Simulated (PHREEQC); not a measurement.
Part of a PHREEQC output (ion-association model, wateq4f.dat) (species under 1e-09 mol/kgw left out):

```
Initial solution 1.

-----------------------------Solution composition------------------------------

	Elements           Molality       Moles

	Cl                2.200e-01   2.200e-01
	Cu(2)             3.400e-02   3.400e-02
	K                 4.800e-05   4.800e-05
	S(6)              3.400e-02   3.400e-02

----------------------------Description of solution----------------------------

                                       pH  =   0.834      Charge balance
                                       pe  =   4.000
                        Activity of water  =   0.992
                 Ionic strength (mol/kgw)  =   2.600e-01
                       Mass of water (kg)  =   1.000e+00
                 Total alkalinity (eq/kg)  =  -2.200e-01
                       Temperature (°C)  =  63.00
                  Electrical balance (eq)  =  -1.574e-12
 Percent error, 100*(Cat-|An|)/(Cat+|An|)  =  -0.00
                               Iterations  =  10
                                  Total H  = 1.112324e+02
                                  Total O  = 5.564222e+01

----------------------------Distribution of species----------------------------

                                               Log       Log       Log    mole V
   Species          Molality    Activity  Molality  Activity     Gamma  cm³/mol

   H+              1.891e-01   1.467e-01    -0.723    -0.834    -0.110      0.00
   H2O             5.551e+01   9.922e-01     1.744    -0.003     0.000     18.35
Cl            2.200e-01
   Cl-             2.038e-01   1.374e-01    -0.691    -0.862    -0.171     (0)
   CuCl+           1.426e-02   9.718e-03    -1.846    -2.012    -0.166     (0)
   CuCl2           9.720e-04   1.032e-03    -3.012    -2.986     0.026     (0)
   CuCl3-          1.341e-06   9.139e-07    -5.873    -6.039    -0.166     (0)
   CuCl4-2         5.522e-09   1.373e-09    -8.258    -8.862    -0.604     (0)
Cu(2)         3.400e-02
   Cu+2            1.805e-02   5.046e-03    -1.744    -2.297    -0.553     (0)
   CuCl+           1.426e-02   9.718e-03    -1.846    -2.012    -0.166     (0)
   CuCl2           9.720e-04   1.032e-03    -3.012    -2.986     0.026     (0)
   CuSO4           7.209e-04   7.654e-04    -3.142    -3.116     0.026     (0)
   CuCl3-          1.341e-06   9.139e-07    -5.873    -6.039    -0.166     (0)
   CuCl4-2         5.522e-09   1.373e-09    -8.258    -8.862    -0.604     (0)
K             4.800e-05
   K+              4.767e-05   3.212e-05    -4.322    -4.493    -0.171     (0)
   KSO4-           3.345e-07   2.392e-07    -6.476    -6.621    -0.146     (0)
S(6)          3.400e-02
   HSO4-           3.085e-02   2.142e-02    -1.511    -1.669    -0.158     (0)
   SO4-2           2.425e-03   5.886e-04    -2.615    -3.230    -0.615     (0)
   CuSO4           7.209e-04   7.654e-04    -3.142    -3.116     0.026     (0)
   KSO4-           3.345e-07   2.392e-07    -6.476    -6.621    -0.146     (0)

------------------------------Saturation indices-------------------------------

  Phase               SI** log IAP   log K(336 K,   1 atm)

  Antlerite       -15.09     -6.80    8.29  Cu3(OH)4SO4
  Atacamite        -8.76     -2.97    5.79  Cu2(OH)3Cl
  Brochantite     -22.78     -7.44   15.34  Cu4(OH)6SO4
  Chalcanthite     -3.02     -5.54   -2.52  CuSO4:5H2O
  Cu(OH)2          -8.01     -0.64    7.38  Cu(OH)2
  CuOCuSO4        -14.74     -6.16    8.58  CuO:CuSO4
  CuSO4            -7.03     -5.53    1.51  CuSO4
  H2(g)            -9.67    -12.96   -3.30  H2
  H2O(g)           -0.64     -0.00    0.64  H2O
  Langite         -20.95     -7.44   13.51  Cu4(OH)6SO4:H2O
  Melanothallite   -6.73     -4.02    2.71  CuCl2
  O2(g)           -52.51    -55.58   -3.07  O2
  Tenorite         -6.99     -0.63    6.36  CuO

**For a gas, SI = log10(fugacity). Fugacity = pressure * phi / 1 atm.
  For ideal gases, phi = 1.
```

What share of the Cu does its main species hold, and what mean charge does dissolved Cu carry?

Cu+2 holds 53 % of the Cu; over all its species the charge per Cu is 1.48.

No solid was allowed to form. Species that the database lacks are ignored. At this temperature some constants are extrapolated from 25 °C, and those without enthalpy data are left unchanged. Rows of some solids may be left out of the saturation table. The pe isn't typed and stays at its default of 4, so the indices of metals, sulfur and redox gases mean little. Solids whose constants lack an enthalpy keep their 25 °C log K in the table.
